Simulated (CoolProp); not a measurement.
A simple Rankine cycle with isopentane: condensing at 289.15 K, boiler at 0.287 MPa, turbine inlet 337 K, turbine efficiency 0.85, pump efficiency 0.8, no recuperator. Each further row changes one setting.

Values from CoolProp's reference Helmholtz-energy equation of state, Lemmon 2006. It is a short technical equation, of lower accuracy than the large ones.

```csv
case,thermal efficiency (%),net work (kJ/kg),heat in (kJ/kg),turbine exit temperature (K),volume ratio over the turbine
as stated,10.1,43.1,426,307.4,4.24
turbine inlet 357 K,10.0,46.4,465,327.9,4.21
condensing temperature 281.15 K,11.7,52.1,444,301.7,5.72
boiler pressure 0.201 MPa,7.8,33.7,430,315.2,2.96
turbine efficiency 0.75,8.9,38.0,426,310.4,4.28
```
